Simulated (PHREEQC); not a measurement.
0.056 g of hydrous ferric oxide (600 m²/g; 0.2 weak and 0.005 strong sites per Fe, Dzombak-Morel constants, diffuse double layer) in 1 kg of water with 0.05 mol/kgw of an inert sodium salt and 0.0083 mmol/kgw Ag2SO4 and 0.13 mmol/kgw CuSO4, at 25 °C; the pH is set by adding NaOH or the inert anion's acid. Oxygen alone is held at its pressure in air (log pO2 = -0.68). No CO2 enters from the air. Precipitation was switched off in this run.

Base run: PHREEQC, ion-association model, wateq4f.dat. Each further column changes one thing. The table gives Cu sorbed (%).

| pH | base | no electrostatic term (-no_edl) | background salt from 0.05 to 0.005 mol/kgw | oxide from 0.056 to 0.28 g/kgw | 1.3e-05 mol/kgw SrCl2 added |
|---|---|---|---|---|---|
| 4 | 0.5 | 0.6 | 0.7 | … | 0.5 |
| 4.67 | 3.5 | … | 4.2 | … | 3.5 |
| 6 | 51.2 | 74.9 | 51.7 | 94.4 | 51.2 |
| 6.67 | 64.6 | 92.5 | 61.4 | 99.3 | 64.6 |
| 7.33 | 62.9 | 95.2 | 58.5 | 99.7 | 62.9 |
| 8.67 | 47.8 | 83.8 | 45.3 | 99.5 | 47.8 |
| 9.33 | 44.1 | … | 43.4 | 99.2 | 44.1 |
| 10 | 40.1 | 14.1 | 41.1 | … | 39.8 |
| 11.33 | 28.4 | 0.0 | 34.4 | 93.4 | … |
| 12 | 17.6 | 0.0 | 25.7 | 74.0 | … |

Problem. Complete the blanks.

Solution. 
- 4, oxide from 0.056 to 0.28 g/kgw: 2.6
- 4.67, no electrostatic term (-no_edl): 4.5
- 4.67, oxide from 0.056 to 0.28 g/kgw: 16.4
- 9.33, no electrostatic term (-no_edl): 57.6
- 10, oxide from 0.056 to 0.28 g/kgw: 98.8
- 11.33, 1.3e-05 mol/kgw SrCl2 added: 21.5
- 12, 1.3e-05 mol/kgw SrCl2 added: 11.5

In at least one series the solution becomes supersaturated in solids that the run did not let form, among them Tenorite, Brochantite, Antlerite. The database's constant for dissolved Cu(OH)2 is higher than later reviews accept.
